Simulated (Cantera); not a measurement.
**Roasting and sulfation: FeS + O2**

Charge: 1 mol FeS, 4.3 mol O2.

Cantera equilibrium calculation (NASA polynomials, part measured and part estimated; ideal gas, pure solids and liquids). Candidate condensed phases: Fe, FeO, FeS, FeSO4, FeS2, Fe2O3, Fe2(SO4)3, Fe3O4, S; 12 gas species. Equilibrium is a limit: real reactors are often held back by kinetics, nucleation or transport.

Stable condensed phases:

```
T in K \ P in Pa
            1000    2300    5400   13000   29000   68000  160000  370000  860000 2000000
   1698        A       A       A       A       A       B       B       B       B       B
   1673        A       A       A       A       A       B       B       B       B       B
   1648        A       A       A       A       B       B       B       B       B       B
   1623        A       A       A       B       B       B       B       B       B       B
   1598        A       A       A       B       B       B       B       B       B       B
   1573        A       A       B       B       B       B       B       B       B       B
   1548        A       A       B       B       B       B       B       B       B       B
   1523        A       B       B       B       B       B       B       B       B       B
   1498        B       B       B       B       B       B       B       B       B       B
   1473        B       B       B       B       B       B       B       B       B       B
   1448        B       B       B       B       B       B       B       B       B       B
```

A: Fe3O4; B: Fe2O3.
